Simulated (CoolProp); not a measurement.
100 sccm (0 °C, 1 atm) of nitrogen bubbles through liquid n-dodecane at 333.8 K and leaves saturated at a total pressure of 0.00577 MPa (ideal gas phase). Each further row changes one setting.

Model: reference Helmholtz-energy equation of state, Lemmon 2004, in CoolProp. It is a short technical equation, of lower accuracy than the large ones.

```json
[
 {"case": "as stated", "vapour pressure (kPa)": "0.236", "mole fraction of vapour": "0.0410", "delivery (mg/min)": "32.5", "delivery (sccm)": "4.27", "change of delivery for a bath 1 K warmer (%)": "6.8"},
 {"case": "bath temperature 338.8 K", "vapour pressure (kPa)": "0.322", "mole fraction of vapour": "0.0558", "delivery (mg/min)": "44.9", "delivery (sccm)": "5.91", "change of delivery for a bath 1 K warmer (%)": "6.6"},
 {"case": "total pressure 0.0115 MPa", "vapour pressure (kPa)": "0.236", "mole fraction of vapour": "0.0206", "delivery (mg/min)": "16.0", "delivery (sccm)": "2.10", "change of delivery for a bath 1 K warmer (%)": "6.6"}
]
```
